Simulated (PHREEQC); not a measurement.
PHREEQC input (ion-association model, phreeqc.dat):

```
SOLUTION 1
  temp 55
  units mol/kgw
  pH 7 charge
  S(6) 0.00145
  Cu(2) 0.0009
  Cl 0.29
  K 0.29
END
```

Output (species under 1e-08 mol/kgw left out):

```
Initial solution 1.

-----------------------------Solution composition------------------------------

	Elements           Molality       Moles

	Cl                2.900e-01   2.900e-01
	Cu(2)             9.000e-04   9.000e-04
	K                 2.900e-01   2.900e-01
	S(6)              1.450e-03   1.450e-03

----------------------------Description of solution----------------------------

                                       pH  =   3.088      Charge balance
                                       pe  =   4.000
    Specific Conductance (µS/cm,  55°C)  = 58034
                        Density (g/cm³)  =   0.99894
                               Volume (L)  =   1.02291
                        Activity of water  =   0.990
                 Ionic strength (mol/kgw)  =   2.931e-01
                       Mass of water (kg)  =   1.000e+00
                 Total alkalinity (eq/kg)  =  -1.100e-03
                       Temperature (°C)  =  55.00
                  Electrical balance (eq)  =   4.191e-12
 Percent error, 100*(Cat-|An|)/(Cat+|An|)  =   0.00
                               Iterations  =   5
                                  Total H  = 1.110135e+02
                                  Total O  = 5.551202e+01

----------------------------Distribution of species----------------------------

                                               Log       Log       Log    mole V
   Species          Molality    Activity  Molality  Activity     Gamma  cm³/mol

   H+              1.056e-03   8.174e-04    -2.976    -3.088    -0.111      0.00
   H2O             5.551e+01   9.901e-01     1.744    -0.004     0.000     18.28
Cl            2.900e-01
   Cl-             2.895e-01   1.950e-01    -0.538    -0.710    -0.172     18.76
   CuCl+           3.847e-04   2.602e-04    -3.415    -3.585    -0.170     -3.87
   CuCl2           3.420e-05   3.659e-05    -4.466    -4.437     0.029     55.31
   CuCl3-          6.067e-08   4.104e-08    -7.217    -7.387    -0.170     (0)
Cu(2)         9.000e-04
   Cu+2            4.753e-04   1.305e-04    -3.323    -3.884    -0.561    -26.00
   CuCl+           3.847e-04   2.602e-04    -3.415    -3.585    -0.170     -3.87
   CuCl2           3.420e-05   3.659e-05    -4.466    -4.437     0.029     55.31
   CuSO4           5.762e-06   6.165e-06    -5.239    -5.210     0.029     15.70
   CuCl3-          6.067e-08   4.104e-08    -7.217    -7.387    -0.170     (0)
K             2.900e-01
   K+              2.894e-01   1.935e-01    -0.538    -0.713    -0.175     10.12
   KSO4-           5.897e-04   4.194e-04    -3.229    -3.377    -0.148     34.94
S(6)          1.450e-03
   SO4-2           8.109e-04   1.917e-04    -3.091    -3.717    -0.626     18.62
   KSO4-           5.897e-04   4.194e-04    -3.229    -3.377    -0.148     34.94
   HSO4-           4.360e-05   3.143e-05    -4.360    -4.503    -0.142     41.93
   CuSO4           5.762e-06   6.165e-06    -5.239    -5.210     0.029     15.70

------------------------------Saturation indices-------------------------------

  Phase               SI** log IAP   log K(328 K,   1 atm)

  H2(g)           -14.30    -17.44   -3.14  H2
  H2O(g)           -0.81     -0.00    0.81  H2O
  O2(g)           -45.66    -48.71   -3.05  O2
  Sylvite          -2.46     -1.42    1.04  KCl

**For a gas, SI = log10(fugacity). Fugacity = pressure * phi / 1 atm.
  For ideal gases, phi = 1.
```

Precipitation was switched off in this run. Away from 25 °C the constants follow the database's enthalpies or fits; those with neither stay at their 25 °C values. Rows of some solids may be left out of the saturation table. The pe isn't typed and stays at its default of 4, so the indices of metals, sulfur and redox gases mean little. Solids whose constants lack an enthalpy keep their 25 °C log K in the table.
